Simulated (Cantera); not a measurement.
An isothermal, constant-pressure homogeneous reactor starts with C₂H₄ : O₂ : N₂ = 0.015 : 0.007 : 1 (molar parts), equivalence ratio 6.4, at 1475 K and 1.10 bar.

Cantera simulation using GRI-Mech 3.0 (53 species, 325 reactions); the numbers are that mechanism's predictions, not measurements. GRI-Mech 3.0 was tuned for natural gas; its chemistry of ethylene as a main component is partial and can be far from experiment. GRI-Mech 3.0 stops at C3 and has no aromatics, soot or wall deposition, so with more carbon than oxygen in the feed, carbon stays in small species such as C2H2 where larger ones or solid carbon would form.

x: mole fraction; the columns are a selection and need not sum to one.

| t (s) | x C₂H₄ | x O₂ | x HCN | x CO | x N₂O | x CH₄ | x H |
|---|---|---|---|---|---|---|---|
| 5.00e-5 | 0.0147 | 0.00685 | <1e-12 | 8.75e-8 | <1e-12 | ? | 7.71e-8 |
| 0.000101 | 0.0147 | 0.00684 | <1e-12 | 3.38e-6 | 8.72e-12 | ? | 2.63e-6 |
| 0.000206 | 0.0111 | 0.00541 | 3.37e-7 | 0.00137 | 1.21e-9 | ? | 0.000211 |
| 0.000417 | 0.00559 | 0.00270 | 2.27e-6 | 0.00508 | 2.54e-9 | ? | 9.74e-5 |
| 0.000847 | 0.00305 | 0.00157 | 3.10e-6 | 0.00670 | 2.74e-9 | ? | 6.03e-5 |
| 0.00172 | 0.00149 | 0.000944 | 3.50e-6 | 0.00754 | 2.51e-9 | 0.00103 | 3.90e-5 |
| 0.00349 | 0.000640 | 0.000569 | 3.68e-6 | 0.00798 | 2.05e-9 | 0.00110 | 2.43e-5 |
| 0.00707 | 0.000262 | 0.000334 | 3.76e-6 | 0.00823 | 1.49e-9 | 0.00113 | 1.48e-5 |
| 0.0143 | 0.000120 | 0.000184 | 3.80e-6 | 0.00839 | 9.38e-10 | 0.00116 | 8.89e-6 |
| 0.0291 | 7.37e-5 | 9.35e-5 | 3.81e-6 | 0.00848 | 4.79e-10 | 0.00118 | 5.30e-6 |
| 0.0590 | 5.83e-5 | 4.23e-5 | 3.82e-6 | 0.00853 | 1.79e-10 | 0.00119 | 3.19e-6 |
| 0.120 | 5.29e-5 | 1.59e-5 | 3.82e-6 | 0.00855 | 4.35e-11 | 0.00120 | 2.08e-6 |
| 0.243 | 5.12e-5 | 3.91e-6 | 3.83e-6 | 0.00855 | 7.90e-12 | 0.00120 | 1.61e-6 |
| 0.493 | 5.11e-5 | 3.46e-7 | 3.83e-6 | 0.00854 | 1.67e-12 | 0.00119 | 1.49e-6 |
| 1.00 | 5.14e-5 | 2.94e-9 | 3.83e-6 | 0.00853 | <1e-12 | 0.00117 | 1.48e-6 |

Question: Some entries are withheld; supply them.

Answer: 
- 5.00e-5, x CH₄: 1.84e-9
- 0.000101, x CH₄: 9.08e-8
- 0.000206, x CH₄: 0.000129
- 0.000417, x CH₄: 0.000604
- 0.000847, x CH₄: 0.000881
